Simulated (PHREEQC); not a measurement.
PHREEQC input (ion-association model, wateq4f.dat):

```
SOLUTION 1
  temp 25
  units mmol/kgw
  pH 7 charge
  Cl 18.8
  Cu(2) 5.7
  Na 7.4
END
```

Output (species under 1e-12 mol/kgw left out):

```
Initial solution 1.

-----------------------------Solution composition------------------------------

	Elements           Molality       Moles

	Cl                1.880e-02   1.880e-02
	Cu(2)             5.700e-03   5.700e-03
	Na                7.400e-03   7.400e-03

----------------------------Description of solution----------------------------

                                       pH  =   4.906      Charge balance
                                       pe  =   4.000
                        Activity of water  =   0.999
                 Ionic strength (mol/kgw)  =   2.417e-02
                       Mass of water (kg)  =   1.000e+00
                 Total alkalinity (eq/kg)  =   1.441e-12
                       Temperature (°C)  =  25.00
                  Electrical balance (eq)  =   2.524e-12
 Percent error, 100*(Cat-|An|)/(Cat+|An|)  =   0.00
                               Iterations  =   9
                                  Total H  = 1.110125e+02
                                  Total O  = 5.550623e+01

----------------------------Distribution of species----------------------------

                                               Log       Log       Log    mole V
   Species          Molality    Activity  Molality  Activity     Gamma  cm³/mol

   H+              1.408e-05   1.243e-05    -4.851    -4.906    -0.054      0.00
   OH-             9.399e-10   8.050e-10    -9.027    -9.094    -0.067     (0)
   H2O             5.551e+01   9.995e-01     1.744    -0.000     0.000     18.07
Cl            1.880e-02
   Cl-             1.864e-02   1.598e-02    -1.730    -1.796    -0.067     (0)
   CuCl+           1.582e-04   1.359e-04    -3.801    -3.867    -0.066     (0)
   CuCl2           1.160e-06   1.166e-06    -5.936    -5.933     0.002     (0)
   CuCl3-          7.694e-11   6.611e-11   -10.114   -10.180    -0.066     (0)
Cu(2)         5.700e-03
   Cu+2            5.527e-03   3.160e-03    -2.258    -2.500    -0.243     (0)
   CuCl+           1.582e-04   1.359e-04    -3.801    -3.867    -0.066     (0)
   Cu2(OH)2+2      5.139e-06   2.826e-06    -5.289    -5.549    -0.260     (0)
   CuOH+           2.957e-06   2.541e-06    -5.529    -5.595    -0.066     (0)
   CuCl2           1.160e-06   1.166e-06    -5.936    -5.933     0.002     (0)
   Cu(OH)2         4.246e-07   4.270e-07    -6.372    -6.370     0.002     (0)
   CuCl3-          7.694e-11   6.611e-11   -10.114   -10.180    -0.066     (0)
Na            7.400e-03
   Na+             7.400e-03   6.386e-03    -2.131    -2.195    -0.064     (0)

------------------------------Saturation indices-------------------------------

  Phase               SI** log IAP   log K(298 K,   1 atm)

  Atacamite         0.58      7.92    7.34  Cu2(OH)3Cl
  Cu(OH)2          -1.33      7.31    8.64  Cu(OH)2
  H2(g)           -17.81    -20.96   -3.15  H2
  H2O(g)           -1.51     -0.00    1.51  H2O
  Halite           -5.57     -3.99    1.58  NaCl
  Melanothallite   -9.82     -6.09    3.73  CuCl2
  O2(g)           -47.57    -50.46   -2.89  O2
  Tenorite         -0.31      7.31    7.62  CuO

**For a gas, SI = log10(fugacity). Fugacity = pressure * phi / 1 atm.
  For ideal gases, phi = 1.
```

No solid was allowed to form. Saturation is exceeded, for instance for Atacamite; the values hold only as long as no solid forms. Species that the database lacks are ignored. Rows of some solids may be left out of the saturation table. The pe isn't typed and stays at its default of 4, so the indices of metals, sulfur and redox gases mean little.
